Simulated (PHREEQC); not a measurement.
Dissolve 140 mmol/kgw HF, 0.084 mmol/kgw (CH3)4NF, 11 mmol/kgw (NH4)2SiF6 and 3.2 mmol/kgw H3PO4 at 20 °C. It is in equilibrium with CO2 at log p = -2 (atm). Otherwise closed; pH follows from the charge balance.

All values are PHREEQC results (ion-association model, wateq4f.dat), not measurements.

Each row changes one thing in this solution. No solid was allowed to form.

```json
[
 {"case": "as made", "pH": "2.01", "ionic strength (mol/kgw)": "0.0445", "HF (mol/kgw)": "0.0837", "H2F2 (mol/kgw)": "0.0220", "F- (mol/kgw)": "0.00764", "HF2- (mol/kgw)": "0.00238", "SI of Quartz (SiO2)": "-7.36"},
 {"case": "diluted 5-fold with water", "pH": "2.37", "ionic strength (mol/kgw)": "0.0113", "HF (mol/kgw)": "0.0208", "H2F2 (mol/kgw)": "[?]", "F- (mol/kgw)": "0.00398", "HF2- (mol/kgw)": "0.000304", "SI of Quartz (SiO2)": "-4.99"},
 {"case": "(NH4)2SiF6 from 0.011 to 0.0055 mol/kgw", "pH": "2.01", "ionic strength (mol/kgw)": "0.0277", "HF (mol/kgw)": "0.0839", "H2F2 (mol/kgw)": "0.0221", "F- (mol/kgw)": "0.00742", "HF2- (mol/kgw)": "0.00231", "SI of Quartz (SiO2)": "-7.61"},
 {"case": "HF left out", "pH": "2.68", "ionic strength (mol/kgw)": "0.0350", "HF (mol/kgw)": "0.00221", "H2F2 (mol/kgw)": "1.54e-5", "F- (mol/kgw)": "0.000934", "HF2- (mol/kgw)": "7.66e-6", "SI of Quartz (SiO2)": "+0.77"},
 {"case": "temperature from 20 to 35 °C", "pH": "2.03", "ionic strength (mol/kgw)": "0.0440", "HF (mol/kgw)": "0.0949", "H2F2 (mol/kgw)": "[?]", "F- (mol/kgw)": "0.00693", "HF2- (mol/kgw)": "0.00272", "SI of Quartz (SiO2)": "-6.65"},
 {"case": "0.0014 mol/kgw CO2 added", "pH": "2.01", "ionic strength (mol/kgw)": "0.0445", "HF (mol/kgw)": "0.0837", "H2F2 (mol/kgw)": "0.0220", "F- (mol/kgw)": "0.00764", "HF2- (mol/kgw)": "0.00238", "SI of Quartz (SiO2)": "-7.36"},
 {"case": "(CH3)4NF from 8.4e-05 to 0.00042 mol/kgw", "pH": "2.01", "ionic strength (mol/kgw)": "0.0447", "HF (mol/kgw)": "0.0837", "H2F2 (mol/kgw)": "0.0221", "F- (mol/kgw)": "0.00776", "HF2- (mol/kgw)": "[?]", "SI of Quartz (SiO2)": "-7.37"}
]
```

Problem. What belongs in the gaps?

Solution. 
- diluted 5-fold with water, H2F2 (mol/kgw): 0.00134
- temperature from 20 to 35 °C, H2F2 (mol/kgw): 0.0164
- (CH3)4NF from 8.4e-05 to 0.00042 mol/kgw, HF2- (mol/kgw): 0.00242

Species that the database lacks are ignored. Some of these states are supersaturated (in Quartz (slow to form), Chalcedony (slow to form), for instance). (CH3)4N+ isn't in the database: it is added as a free cation with an ion size of 4 Å. wateq4f.dat counts part of the HF as a dimer, H2F2, which phreeqc.dat doesn't know; its constant is uncertain. H3PO4, which wateq4f.dat lacks, is added to it with the constant of phreeqc.dat. SiF6-2 is the database's only silicon fluoride.
